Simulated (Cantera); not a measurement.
Input (Python, Cantera) and output of one run.

```python
import numpy as np
import cantera as ct

gas_names = """
    O2 CL2
""".split()
cond_names = """
    Mg(cr) MgCL2(s) MgO(s)
""".split()


# ... load() reads the species with a 1 bar reference pressure and builds the phases ...
species = {s.name: s for s in load("nasa_gas.yaml", gas_names) + load("nasa_condensed.yaml", cond_names)}
T = 625
g = {n: (s.thermo.h(T) - T * s.thermo.s(T)) / (ct.gas_constant * T * np.log(10)) for n, s in species.items()}
valid = cond_names  # the entries whose range holds T


def stable(la, lb):
    # potentials (over RT ln 10) of the two non-metals from log10 p(O2) and log10 p(CL2) in bar
    mu = {}
    mu["O"] = (g["O2"] + la) / 2
    mu["Cl"] = (g["CL2"] + lb) / 2
    cost = {}
    for n in valid:
        c = species[n].composition
        cost[n] = (g[n] - sum(c.get(e, 0) * m for e, m in mu.items())) / c["Mg"]
    return min(cost, key=cost.get)


results = []
for lb in [0, -5.2, -10.5, -15.8, -21, -26.2, -31.5, -36.8, -42]:
    row = [stable(la, lb) for la in [-60, -57.1, -54.3, -51.4, -48.6, -45.7, -42.9, -40, -37.1, -34.3, -31.4, -28.6, -25.7, -22.9, -20, -17.1, -14.3, -11.4, -8.6, -5.7, -2.9, 0]]
    results.append(row)
    print(f"{lb:6.1f}  " + " ".join(f"{valid.index(n):x}" for n in row))
print("key: " + ", ".join(f"{i:x} {n}" for i, n in enumerate(valid)))
```

It prints:

```
   0.0  1 1 1 1 1 1 1 1 1 1 1 1 1 1 1 1 1 1 1 1 1 1
  -5.2  1 1 1 1 1 1 1 1 1 1 1 1 1 1 1 1 1 1 2 2 2 2
 -10.5  1 1 1 1 1 1 1 1 1 1 1 1 1 1 1 2 2 2 2 2 2 2
 -15.8  1 1 1 1 1 1 1 1 1 1 1 2 2 2 2 2 2 2 2 2 2 2
 -21.0  1 1 1 1 1 1 1 2 2 2 2 2 2 2 2 2 2 2 2 2 2 2
 -26.2  1 1 1 1 2 2 2 2 2 2 2 2 2 2 2 2 2 2 2 2 2 2
 -31.5  2 2 2 2 2 2 2 2 2 2 2 2 2 2 2 2 2 2 2 2 2 2
 -36.8  2 2 2 2 2 2 2 2 2 2 2 2 2 2 2 2 2 2 2 2 2 2
 -42.0  2 2 2 2 2 2 2 2 2 2 2 2 2 2 2 2 2 2 2 2 2 2
key: 0 Mg(cr), 1 MgCL2(s), 2 MgO(s)
```

Cantera with NASA thermochemical tables; ideal gases at 1 bar, condensed phases pure. Not in the tables: oxide halides.
